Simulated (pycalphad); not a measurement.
Computed with pycalphad from the COST 507 light-alloy database (1999), at 1 atm. No gas phase is included, though pure Mn would boil below 2350 K. The database dates from 1999; later assessments differ in places, in temperatures and in the compounds included. Kinetics are ignored, which matters at the lower temperatures.

# Mn-24.4Si (at.%): equilibrium cooling sequence

| T (K) | phases above | phases below |
|---|---|---|
| 1362.5 | liquid | liquid + MN5SI3 |
| 1348.0 | liquid + MN5SI3 | liquid + MN3SI |
| 1309.3 | liquid + MN3SI | MN3SI + MN9SI2 |

Changes were sought between steps of 40 K, so a narrower field can be missed.

Database names, with the compositions (at.%) that they take in these runs: MN5SI3: Mn 62 Si 38; MN3SI: Mn 75 Si 25; MN9SI2: Mn 82 Si 18.
